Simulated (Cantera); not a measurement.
## Stirred combustor or abatement burner

A perfectly stirred reactor is fed with C2H6 : O2 : N2 = 1 : 3.2 : 16.9 (molar parts), at 5.10 bar; it is adiabatic with a 800 K inlet, and is followed from long to short residence time, starting on the burning branch (τ in s: 0.043, 0.019, 0.0084, 0.0037, 0.0016, 0.00072, 0.00032, 0.00014, 6.2e-05, 2.7e-05, 1.2e-05).

Cantera simulation using GRI-Mech 3.0 (53 species, 325 reactions); the numbers are that mechanism's predictions, not measurements.

```csv
τ (s),T (K),x C2H6,x O2,x HCN,x H,x HCO,x CO2
0.043,2291,1.55e-7,0.000572,1.05e-6,0.000517,2.55e-8,0.0690
0.019,2285,3.35e-7,0.000837,1.62e-6,0.000639,4.51e-8,0.0685
0.0084,2274,7.11e-7,0.00127,2.33e-6,0.000827,8.55e-8,0.0678
0.0037,2259,1.49e-6,0.00195,3.14e-6,0.00111,1.70e-7,0.0666
0.0016,2237,3.10e-6,0.00294,4.09e-6,0.00153,3.53e-7,0.0650
0.00072,2210,6.19e-6,0.00422,5.12e-6,0.00208,7.29e-7,0.0630
0.00032,2176,1.25e-5,0.00591,6.42e-6,0.00281,1.56e-6,0.0604
0.00014,2133,2.60e-5,0.00818,8.25e-6,0.00368,3.44e-6,0.0571
6.2e-5,2081,5.76e-5,0.0114,1.12e-5,0.00441,7.65e-6,0.0523
2.7e-5,1998,0.000169,0.0184,1.71e-5,0.00420,1.80e-5,0.0429
1.2e-5,800,0.0474,0.152,<1e-12,<1e-12,<1e-12,<1e-12
```
x: mole fraction; the columns are a selection and need not sum to one.
